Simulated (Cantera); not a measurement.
Cantera run, input and output.

```python
import numpy as np
import cantera as ct

gas = ct.Solution("gri30.yaml")
gas.TPX = 1048, 470000, {'CH4': 1, 'O2': 4.55, 'N2': 38.6, 'CO2': 1.6}
reactor = ct.IdealGasConstPressureReactor(gas, energy="on", clone=False)
net = ct.ReactorNet([reactor])
net.rtol, net.atol = 1e-08, 1e-16
show = ['CH4', 'O2', 'H2O2', 'C2H2', 'CH2O', 'CH3']
times = np.geomspace(6e-06, 0.2, 15)

steps = ct.SolutionArray(gas, extra=["t"])
rows = []
print(f"{'t/s':>10s}{'T/K':>9s}{'P/Pa':>11s}" + "".join(f"{s:>11s}" for s in show))
for t in times:
    while net.time < t:
        t_next = net.step()
        steps.append(gas.state, t=t_next)
    rows.append([np.interp(t, steps.t, y) for y in (steps.T, steps.P, *steps(*show).X.T)])
    print(f"{t:10.3e}{rows[-1][0]:9.1f}{rows[-1][1]:11.4g}" + "".join(f"{x:11.3e}" for x in rows[-1][2:]))
rate = np.gradient(steps.T, steps.t)
print("integrator steps:", len(steps.t))
if steps.T.max() > steps.T[0] + 200:
    print(f"time of steepest temperature rise: {steps.t[rate.argmax()]:.4e} s")
gas.TPX = 1048, 470000, {'CH4': 1, 'O2': 4.55, 'N2': 38.6, 'CO2': 1.6}
gas.equilibrate("HP")
print(f"equilibrium (HP): T = {gas.T:.1f} K  " + "  ".join(f"{s} {gas[s].X[0]:.3e}" for s in show))
```

Output:

```
       t/s      T/K       P/Pa        CH4         O2       H2O2       C2H2       CH2O        CH3
 6.000e-06   1048.0    4.7e+05  2.186e-02  9.945e-02  4.121e-14  9.196e-30  2.490e-13  1.037e-10
 1.262e-05   1048.0    4.7e+05  2.186e-02  9.945e-02  1.845e-13  2.687e-28  1.123e-12  2.184e-10
 2.656e-05   1048.0    4.7e+05  2.186e-02  9.945e-02  8.019e-13  5.565e-27  4.926e-12  4.604e-10
 5.589e-05   1048.0    4.7e+05  2.186e-02  9.945e-02  3.505e-12  1.166e-25  2.188e-11  9.729e-10
 1.176e-04   1048.0    4.7e+05  2.186e-02  9.945e-02  1.522e-11  2.654e-24  9.840e-11  2.066e-09
 2.474e-04   1048.0    4.7e+05  2.186e-02  9.945e-02  6.334e-11  5.504e-23  4.382e-10  4.433e-09
 5.206e-04   1048.0    4.7e+05  2.186e-02  9.945e-02  2.520e-10  1.355e-21  2.010e-09  9.757e-09
 1.095e-03   1048.0    4.7e+05  2.186e-02  9.945e-02  9.079e-10  4.216e-20  9.678e-09  2.275e-08
 2.305e-03   1048.0    4.7e+05  2.186e-02  9.945e-02  2.776e-09  1.919e-18  5.115e-08  5.915e-08
 4.850e-03   1048.0    4.7e+05  2.186e-02  9.945e-02  6.898e-09  1.467e-16  3.097e-07  1.682e-07
 1.020e-02   1048.0    4.7e+05  2.186e-02  9.945e-02  1.358e-08  9.827e-15  1.755e-06  3.481e-07
 2.147e-02   1048.1    4.7e+05  2.185e-02  9.945e-02  2.438e-08  2.262e-13  6.761e-06  4.607e-07
 4.518e-02   1048.2    4.7e+05  2.182e-02  9.942e-02  6.096e-08  4.140e-12  2.361e-05  6.735e-07
 9.505e-02   1049.5    4.7e+05  2.163e-02  9.927e-02  4.462e-07  2.708e-10  1.240e-04  1.531e-06
 2.000e-01   1535.5    4.7e+05  6.597e-20  5.573e-02  5.684e-09  1.917e-23  6.854e-19  3.261e-20
integrator steps: 2067
time of steepest temperature rise: 1.3609e-01 s
equilibrium (HP): T = 1533.6 K  CH4 2.145e-29  O2 5.534e-02  H2O2 5.605e-09  C2H2 3.630e-39  CH2O 4.666e-19  CH3 1.048e-29
```

Model: GRI-Mech 3.0 (53 species, 325 reactions), integrated in Cantera.
